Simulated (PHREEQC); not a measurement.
NaOH is added in steps, without added water, to 1 kg of water holding 4.8 mmol/kgw NH4HF2, 0.082 mmol/kgw H2SiF6 and 18 mmol/kgw H3PO4, at 25 °C. O2 is buffered at 0.21 atm. No CO2 enters from the air. No solid was allowed to form.

Base run: PHREEQC, ion-association model, wateq4f.dat. Each further column changes one thing. The table gives pH.

```csv
NaOH added (mol),base,H3PO4 replaced by K2HPO4 at the same molality,diluted 10-fold with water,diluted 2-fold with water,solids may form
0,2.23,7.31,2.88,2.40,2.23
0.0078,2.57,9.36,11.42,3.19,2.57
0.0182,3.38,11.42,12.04,7.42,3.38
0.026,6.23,11.77,12.23,11.17,6.23
0.0338,7.09,11.99,12.36,11.76,7.09
0.0442,9.49,12.20,12.49,12.09,9.49
0.052,11.27,12.32,12.57,12.25,11.27
```

H3PO4, which wateq4f.dat lacks, is added to it with the constant of phreeqc.dat. SiF6-2 is the database's only silicon fluoride. Solids allowed in the column 'solids may form': Quartz.
